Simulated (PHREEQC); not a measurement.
Part of a PHREEQC output (ion-association model, wateq4f.dat) (species under 1e-09 mol/kgw left out):

```
Initial solution 1.

-----------------------------Solution composition------------------------------

	Elements           Molality       Moles

	K                 2.550e-03   2.550e-03
	N(5)              6.500e-04   6.500e-04
	Ni                7.000e-03   7.000e-03
	S(6)              8.900e-03   8.900e-03

----------------------------Description of solution----------------------------

                                       pH  =   2.908      Charge balance
                                       pe  =   4.000
                        Activity of water  =   1.000
                 Ionic strength (mol/kgw)  =   2.564e-02
                       Mass of water (kg)  =   1.000e+00
                 Total alkalinity (eq/kg)  =  -1.900e-03
                       Temperature (°C)  =  25.00
                  Electrical balance (eq)  =   5.395e-16
 Percent error, 100*(Cat-|An|)/(Cat+|An|)  =   0.00
                               Iterations  =   7
                                  Total H  = 1.110143e+02
                                  Total O  = 5.554377e+01

----------------------------Distribution of species----------------------------

                                               Log       Log       Log    mole V
   Species          Molality    Activity  Molality  Activity     Gamma  cm³/mol

   H+              1.404e-03   1.236e-03    -2.853    -2.908    -0.055      0.00
   H2O             5.551e+01   9.997e-01     1.744    -0.000     0.000     18.07
K             2.550e-03
   K+              2.489e-03   2.125e-03    -2.604    -2.673    -0.069     (0)
   KSO4-           6.125e-05   5.291e-05    -4.213    -4.276    -0.064     (0)
N(5)          6.500e-04
   NO3-            6.500e-04   5.526e-04    -3.187    -3.258    -0.071     (0)
Ni            7.000e-03
   Ni+2            5.100e-03   2.765e-03    -2.292    -2.558    -0.266     (0)
   NiSO4           1.899e-03   1.910e-03    -2.721    -2.719     0.003     (0)
   Ni(SO4)2-2      6.705e-07   3.635e-07    -6.174    -6.439    -0.266     (0)
S(6)          8.900e-03
   SO4-2           6.443e-03   3.543e-03    -2.191    -2.451    -0.260     (0)
   NiSO4           1.899e-03   1.910e-03    -2.721    -2.719     0.003     (0)
   HSO4-           4.957e-04   4.258e-04    -3.305    -3.371    -0.066     (0)
   KSO4-           6.125e-05   5.291e-05    -4.213    -4.276    -0.064     (0)
   Ni(SO4)2-2      6.705e-07   3.635e-07    -6.174    -6.439    -0.266     (0)

------------------------------Saturation indices-------------------------------

  Phase               SI** log IAP   log K(298 K,   1 atm)

  Bunsenite        -9.19      3.26   12.45  NiO
  H2(g)           -13.82    -16.97   -3.15  H2
  H2O(g)           -1.51     -0.00    1.51  H2O
  Morenosite       -2.65     -5.01   -2.36  NiSO4:7H2O
  Ni(OH)2          -7.54      3.26   10.80  Ni(OH)2
  Ni4(OH)6SO4     -27.24      4.76   32.00  Ni4(OH)6SO4
  O2(g)           -55.56    -58.45   -2.89  O2
  Retgersite       -2.97     -5.01   -2.04  NiSO4:6H2O

**For a gas, SI = log10(fugacity). Fugacity = pressure * phi / 1 atm.
  For ideal gases, phi = 1.
```

### Question
What share of the Ni does its main species hold, and what mean charge does dissolved Ni carry?

### Answer
Ni+2 holds 73 % of the Ni; over all its species the charge per Ni is 1.46.

Precipitation was switched off in this run. Species that the database lacks are ignored. Rows of some solids may be left out of the saturation table. The pe isn't typed and stays at its default of 4, so the indices of metals, sulfur and redox gases mean little.
